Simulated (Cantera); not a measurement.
Input (Python, Cantera):

```python
import numpy as np
import cantera as ct

gas = ct.Solution("gri30.yaml")
gas.TPX = 475, 32000, {'C2H6': 1, 'O2': 8.33, 'N2': 31.3}
inlet = ct.Reservoir(gas, clone=True)
gas.equilibrate("HP")  # start burning
reactor = ct.IdealGasConstPressureReactor(gas, energy="on", clone=False)
exhaust = ct.Reservoir(gas, clone=True)
tau = [0.066, 0.027, 0.011, 0.0044, 0.0018, 0.00072, 0.00029, 0.00012, 4.7e-05, 1.9e-05][0]
for a, b in ((inlet, reactor), (reactor, exhaust)):
    ct.MassFlowController(a, b, mdot=lambda t: reactor.mass / tau)
net = ct.ReactorNet([reactor])
show = ['C2H6', 'O2', 'H', 'CH2', 'HCN', 'HO2', 'CH2CO']

rows = []
print(f"{'tau/s':>10s}{'T/K':>9s}" + "".join(f"{s:>11s}" for s in show))
for tau in [0.066, 0.027, 0.011, 0.0044, 0.0018, 0.00072, 0.00029, 0.00012, 4.7e-05, 1.9e-05]:
    net.initial_time = 0.0
    net.advance(30 * tau)
    before = gas.X
    net.advance(40 * tau)
    drift = np.max(np.abs(gas.X - before) / (gas.X + 1e-9))
    rows.append([gas.T, *gas[show].X, drift])
    print(f"{tau:10.3e}{gas.T:9.1f}" + "".join(f"{x:11.3e}" for x in gas[show].X))
```

Output:

```
     tau/s      T/K       C2H6         O2          H        CH2        HCN        HO2      CH2CO
 6.600e-02   1468.7  6.180e-06  1.174e-01  8.795e-05  2.865e-08  4.667e-10  5.438e-06  6.451e-06
 2.700e-02   1457.2  1.109e-05  1.177e-01  1.822e-04  6.716e-08  7.766e-10  8.226e-06  9.114e-06
 1.100e-02   1437.8  2.087e-05  1.183e-01  3.542e-04  1.527e-07  1.594e-09  1.227e-05  1.292e-05
 4.400e-03   1403.6  4.449e-05  1.197e-01  6.159e-04  3.496e-07  3.645e-09  1.906e-05  1.965e-05
 1.800e-03   1336.7  1.383e-04  1.241e-01  7.364e-04  8.750e-07  8.650e-09  3.769e-05  4.010e-05
 7.200e-04    475.0  2.461e-02  2.050e-01  5.276e-31  1.687e-32 -2.828e-23 -4.112e-19 -5.731e-19
 2.900e-04    475.0  2.461e-02  2.050e-01 -4.490e-35 -1.294e-36 -2.184e-26 -3.175e-22 -4.426e-22
 1.200e-04    475.0  2.461e-02  2.050e-01  4.961e-36  1.540e-37 -1.380e-27 -2.006e-23 -2.796e-23
 4.700e-05    475.0  2.461e-02  2.050e-01  1.014e-36  2.794e-38 -8.714e-29 -1.267e-24 -1.766e-24
 1.900e-05    475.0  2.461e-02  2.050e-01  3.238e-37  7.603e-39 -5.504e-30 -8.003e-26 -1.115e-25
```

Cantera simulation using GRI-Mech 3.0 (53 species, 325 reactions); the numbers are that mechanism's predictions, not measurements.
